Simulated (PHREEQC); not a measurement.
Synthetic water in mg/L, 25 °C, pH 6.33, pe 8.9:

```
constituent           mg/L
------------------  ------
Na                    1140
K                     95.8
Ca                     198
Mg                    33.4
Cl                     502
S(6) as SO4            222
Alkalinity as HCO3     822
Cd                     1.8
Ba                    2.75
Li                  0.0887
```

Valence states are taken as typed.

Model: ion-association model, wateq4f.dat, run in PHREEQC.

Precipitation was switched off in this run.

Question: Order these C species by the share of C that they hold, largest first: MgHCO3+, NaHCO3, CO2, HCO3-, CaHCO3+.

Answer: HCO3- (52 %), CO2 (45 %), CaHCO3+ (1.3 %), NaHCO3 (0.97 %), MgHCO3+ (0.35 %)

Question: Order these Mg species by the share of Mg that they hold, largest first: Mg+2, MgHCO3+, MgSO4.

Answer: Mg+2 (86 %), MgSO4 (7.3 %), MgHCO3+ (6.3 %)

The pH is 6.33 and the ionic strength 0.0542 mol/kgw. The solution is supersaturated, for example in Barite, Otavite, so a real one may precipitate; this is no full list. Complexes and solids missing from the database can't appear.
